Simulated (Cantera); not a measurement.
Feed: 1 mol TEOS, 2.6 mol N2O, a varied amount of H2, equilibrated at 100 Torr.

Cantera equilibrium calculation (NASA polynomials, part measured and part estimated; ideal gas, pure solids and liquids). Candidate condensed phases: C, C6H6, C7H8, C8H18, H2O, Si, SiC, SiO2, Si2N2O, Si3N4; 151 gas species. The feed counts by its element totals alone. Mutual solubility and eutectic melting of coexisting phases are not modelled. The tables hold silica as quartz up to 1696 K and as liquid above; real silica turns to tridymite and cristobalite and melts near 1996 K. Rates play no part.

Task: What condenses at these points (T in K, n(H2) in mol): (1375, 18); (1375, 26); (1475, 34); (1125, 34); (1375, 6.2); (1325, 10)?

Result: 
```json
[
 {"T (K)": "1375", "n(H2) in mol": "18", "condensed phases": "C + Si2N2O", "Si condensed (%)": "100.0"},
 {"T (K)": "1375", "n(H2) in mol": "26", "condensed phases": "C + Si2N2O", "Si condensed (%)": "100.0"},
 {"T (K)": "1475", "n(H2) in mol": "34", "condensed phases": "C + Si2N2O", "Si condensed (%)": "99.9"},
 {"T (K)": "1125", "n(H2) in mol": "34", "condensed phases": "C + SiO2", "Si condensed (%)": "100.0"},
 {"T (K)": "1375", "n(H2) in mol": "6.2", "condensed phases": "C + SiO2 + Si2N2O", "Si condensed (%)": "100.0"},
 {"T (K)": "1325", "n(H2) in mol": "10", "condensed phases": "C + SiO2", "Si condensed (%)": "100.0"}
]
```
